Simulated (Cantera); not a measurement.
A Cantera script and what it prints.

```python
import numpy as np
import cantera as ct

gas_names = """
    C CCL CCL2 CCL3 CCL4 CH CHCL CHCL3 CH2 CH2CL2 CH3 CH3CL CH4 C2 C2CL2 C2CL4 C2CL6 C2H C2HCL
    C2H2,acetylene C2H2,vinylidene C2H3,vinyl C2H4 C2H5 C2H6 C3 C3H3,propargyl C3H4,allene C3H4,propyne
    C3H4,cyclo- C3H5,allyl C3H6,propylene C3H6,cyclo- C3H7,n-propyl C3H7,i-propyl C3H8 C4 C4H2
    C4H4,1,3-cyclo- C4H6,butadiene C4H6,2-butyne C4H6,cyclo- C4H8,1-butene C4H8,cis2-buten
    C4H8,tr2-butene C4H8,isobutene C4H8,cyclo- C4H9,n-butyl C4H9,i-butyl C4H9,s-butyl C4H9,t-butyl
    C4H10,isobutane C4H10,n-butane C5 C5H6,1,3cyclo- C5H8,cyclo- C5H10,1-pentene C5H10,cyclo-
    C5H11,pentyl C5H11,t-pentyl C5H12,n-pentane C5H12,i-pentane CH3C(CH3)2CH3 C6H2 C6H5,phenyl C6H6
    C6H10,cyclo- C6H12,1-hexene C6H12,cyclo- C6H13,n-hexyl C7H7,benzyl C7H8 C7H14,1-heptene
    C7H15,n-heptyl C7H16,n-heptane C8H8,styrene C8H10,ethylbenz C8H16,1-octene C8H17,n-octyl
    C8H18,isooctane C8H18,n-octane C9H19,n-nonyl C10H8,naphthale C10H21,n-decyl C12H9,o-bipheny
    C12H10,bipheny CL CL2 H HCL H2 Si SiC SiC2 SiC4H12 SiCL SiCL2 SiCL3 SiCL4 SiH SiHCL3 SiH2 SiH2CL2
    SiH3 SiH3CL SiH4 Si2 Si2C Si3
""".split()
cond_names = """
    C(gr) C6H6(L) C7H8(L) C8H18(L),n-octa Si(cr) Si(L) SiC(b)
""".split()


def load(file, names, dense=False):
    # The tables refer to 1 bar. Condensed volumes are neglected.
    table = {s.name: s for s in ct.Species.list_from_file(file)}
    out = []
    for n in names:
        d = dict(table[n].input_data)
        d["thermo"] = dict(d["thermo"], **{"reference-pressure": 1e5})
        if dense:
            d["equation-of-state"] = {"model": "constant-volume", "density": "1e6 g/cm^3"}
        out.append(ct.Species.from_dict(d))
    return out


gas = ct.Solution(thermo="ideal-gas", species=load("nasa_gas.yaml", gas_names))
cond = {s.name: ct.Solution(thermo="fixed-stoichiometry", species=[s], name=s.name)
        for s in load("nasa_condensed.yaml", cond_names, dense=True)}
atoms = {
    'SiHCl3': {'Si': 1, 'H': 1, 'CL': 3},
    'C2H2': {'C': 2, 'H': 2},
    'H2': {'H': 2},
    'HCl': {'H': 1, 'CL': 1},
}
top_T = {'C(gr)': 4500, 'SiC(b)': 3050}  # K; cautious upper limits of use, not melting points


def equilibrate(T, P, feed):
    n = {}
    for name, mol in feed.items():
        for a, k in atoms[name].items():
            n[a] = n.get(a, 0.0) + k * mol
    gas.TPX = T, P, n
    mass = sum(n.values()) * gas.mean_molecular_weight
    gas.equilibrate("TP")
    valid = [c for c in cond.values() if c.min_temp <= T <= top_T.get(c.name, c.max_temp)]
    mix = ct.Mixture([(gas, mass / gas.mean_molecular_weight)] + [(c, 0.0) for c in valid])
    mix.T, mix.P = T, P
    mix.equilibrate("TP", solver="vcs", rtol=1e-11, max_steps=5000)
    return mix


results = []
T = 1923.15  # K
P = 13332.2  # Pa
for m in [4.8, 13, 34, 89, 240, 630, 1700]:
    feed = {'SiHCl3': 1, 'C2H2': 0.013, 'H2': m, 'HCl': 1.1}  # mol
    mix = equilibrate(T, P, feed)
    results.append((T, P, feed, dict(zip(mix.species_names, mix.species_moles))))
    x = sorted(zip(gas.X, gas.species_names), reverse=True)
    print(f"T = {T:g} K  P = {P:g} Pa  n(H2) = {m:g} mol  gas = {mix.phase_moles(0):.4g} mol")
    print("   x: " + "  ".join(f"{s} {v:.3e}" for v, s in x if v > 1e-05))
    print("   condensed (mol): " + ("  ".join(f"{mix.phase(i).name} {mix.phase_moles(i):.4g}"
          for i in range(1, mix.n_phases) if mix.phase_moles(i) > 1e-12) or "none"))
```

Output:

```
T = 1923.15 K  P = 13332.2 Pa  n(H2) = 4.8 mol  gas = 7.904 mol
   x: H2 6.072e-01  HCL 2.669e-01  SiCL2 1.180e-01  SiCL3 4.495e-03  H 2.013e-03  CL 6.655e-04  SiCL 2.665e-04  SiCL4 2.224e-04  SiHCL3 1.684e-04  Si 4.879e-05  SiH2CL2 2.408e-05  SiH2 1.565e-05  SiH 1.135e-05
   condensed (mol): SiC(b) 0.02592
T = 1923.15 K  P = 13332.2 Pa  n(H2) = 13 mol  gas = 16.13 mol
   x: H2 8.038e-01  HCL 1.337e-01  SiCL2 5.840e-02  H 2.316e-03  SiCL3 9.684e-04  SiCL 3.031e-04  CL 2.896e-04  Si 1.275e-04  SiH2 5.415e-05  SiHCL3 4.173e-05  SiH 3.414e-05  SiCL4 2.085e-05  SiH2CL2 1.578e-05
   condensed (mol): Si(L) 0.006715  SiC(b) 0.02591
T = 1923.15 K  P = 13332.2 Pa  n(H2) = 34 mol  gas = 37.17 mol
   x: H2 9.041e-01  HCL 7.596e-02  SiCL2 1.677e-02  H 2.456e-03  SiCL 1.624e-04  CL 1.552e-04  SiCL3 1.491e-04  Si 1.275e-04  SiH2 6.091e-05  SiH 3.620e-05
   condensed (mol): Si(L) 0.3301  SiC(b) 0.02576
T = 1923.15 K  P = 13332.2 Pa  n(H2) = 89 mol  gas = 92.25 mol
   x: H2 9.565e-01  HCL 3.680e-02  SiCL2 3.721e-03  H 2.526e-03  Si 1.275e-04  SiCL 7.650e-05  CL 7.311e-05  SiH2 6.444e-05  SiH 3.724e-05  SiCL3 1.557e-05
   condensed (mol): Si(L) 0.6008  SiC(b) 0.02538
T = 1923.15 K  P = 13332.2 Pa  n(H2) = 240 mol  gas = 243.5 mol
   x: H2 9.810e-01  HCL 1.549e-02  H 2.558e-03  SiCL2 6.426e-04  Si 1.275e-04  SiH2 6.609e-05  SiH 3.771e-05  SiCL 3.179e-05  CL 3.038e-05
   condensed (mol): Si(L) 0.7528  SiC(b) 0.02433
T = 1923.15 K  P = 13332.2 Pa  n(H2) = 630 mol  gas = 634 mol
   x: H2 9.908e-01  HCL 6.235e-03  H 2.571e-03  Si 1.275e-04  SiCL2 1.031e-04  SiH2 6.675e-05  SiH 3.790e-05  SiCL 1.273e-05  CL 1.217e-05
   condensed (mol): Si(L) 0.7525  SiC(b) 0.0216
T = 1923.15 K  P = 13332.2 Pa  n(H2) = 1700 mol  gas = 1706 mol
   x: H2 9.948e-01  H 2.576e-03  HCL 2.365e-03  Si 1.275e-04  SiH2 6.702e-05  SiH 3.798e-05  SiCL2 1.477e-05
   condensed (mol): Si(L) 0.542  SiC(b) 0.0141
```

Cantera equilibrium calculation (NASA polynomials, part measured and part estimated; ideal gas, pure solids and liquids). Mutual solubility and eutectic melting of coexisting phases are not modelled. The tables' values for SiCl3, SiCl are old estimates; treat these amounts as uncertain. Gases not in the tables: Si2H6 and higher silanes.
